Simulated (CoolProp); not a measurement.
The fluid at 343.38 K and 0.15 MPa flows at 1.1 m/s in a round tube of 1 mm bore and 1.5 µm roughness, fully developed (64/Re and Nu = 3.66 if laminar; Colebrook and Gnielinski if turbulent). The same conditions are run with several fluids, on thermodynamics alone (safety and materials aside).

Computed with CoolProp (reference Helmholtz-energy equation of state of each fluid (R245fa: Akasaka 2015; propylene: Lemmon 2013; R1234ze(E): Thol 2016; R134a: Tillner-Roth 1994; nitrogen: Span 2000)).

| fluid | Reynolds number | Darcy friction factor | pressure drop (Pa/m) | heat-transfer coefficient (W/(m² K)) | mass flow (kg/h) |
|---|---|---|---|---|---|
| R245fa | ? | ? | 481 | ? | 0.0226 |
| propylene | 249 | ? | 348 | ? | 0.00697 |
| R1234ze(E) | 473 | 0.135 | 501 | 64.1 | 0.0190 |
| R134a | 443 | 0.145 | 478 | 62.3 | ? |
| nitrogen | ? | 0.784 | 698 | 106 | 0.00458 |

Question: What belongs in the gaps?

Answer: 
- R245fa, Reynolds number: 586
- R245fa, Darcy friction factor: 0.109
- R245fa, heat-transfer coefficient (W/(m² K)): 72.2
- propylene, Darcy friction factor: 0.257
- propylene, heat-transfer coefficient (W/(m² K)): 80.7
- R134a, mass flow (kg/h): 0.0170
- nitrogen, Reynolds number: 81.6

Transport values come from each fluid's own correlations; those of R245fa, propylene, R1234ze(E), R134a are estimates that may be off by 10 % or more.
